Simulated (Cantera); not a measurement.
Charge: 1 mol Ti(NMe2)4, 150 mol H2, held at 11.0 Pa.

Method: chemical equilibrium by Gibbs-energy minimisation in Cantera with the NASA 1993 tables (ideal gas, pure condensed phases). Candidate condensed phases: C, C6H6, C7H8, C8H18, Ti, TiC, TiN; 93 gas species. The feed counts by its element totals alone. Mutual solubility and eutectic melting of coexisting phases are not modelled. TiN, TiC: taken at fixed stoichiometry. Condensed phases not in the tables: solid solutions among these carbides, nitrides and lower oxides. Equilibrium is a limit: real reactors are often held back by kinetics, nucleation or transport.

x: gas mole fraction; n: condensed amount in mol.

```csv
T (K),x H2,x H,x N2,x HCN,x C2H2 (acetylene),x HNC,n C(graphite),n TiC(s),n TiN(s)
1100,0.988,2.45e-6,0.0120,2.42e-6,(withheld),6.93e-9,7.08,0.921,0.0795
1200,0.988,1.87e-5,0.0122,8.18e-6,(withheld),4.08e-8,7.00,1.00,0
1300,0.988,0.000105,0.0122,2.27e-5,(withheld),1.81e-7,7.00,1.00,0
1400,0.987,0.000461,0.0122,5.44e-5,(withheld),6.48e-7,6.99,1.00,0
1500,0.986,0.00167,0.0121,0.000116,(withheld),1.95e-6,6.98,1.00,0
1600,0.983,0.00514,0.0120,0.000223,(withheld),5.10e-6,6.95,1.00,0
1700,0.974,0.0139,0.0119,0.000394,(withheld),1.18e-5,6.91,1.000,0
1800,0.954,0.0333,0.0117,0.000647,(withheld),2.46e-5,6.83,1.000,0
1900,0.915,0.0724,0.0112,0.000988,(withheld),4.64e-5,6.70,1.000,0
2000,0.845,0.143,0.0106,0.00139,(withheld),7.92e-5,6.51,0.999,0
2100,0.733,0.254,0.00967,0.00181,(withheld),0.000122,6.24,0.992,0
```

Question: Fill in the missing entries.

Answer: 
- 1100, x C2H2 (acetylene): 1.32e-8
- 1200, x C2H2 (acetylene): 1.01e-7
- 1300, x C2H2 (acetylene): 5.69e-7
- 1400, x C2H2 (acetylene): 2.49e-6
- 1500, x C2H2 (acetylene): 8.90e-6
- 1600, x C2H2 (acetylene): 2.70e-5
- 1700, x C2H2 (acetylene): 7.15e-5
- 1800, x C2H2 (acetylene): 0.000167
- 1900, x C2H2 (acetylene): 0.000349
- 2000, x C2H2 (acetylene): 0.000649
- 2100, x C2H2 (acetylene): 0.00106
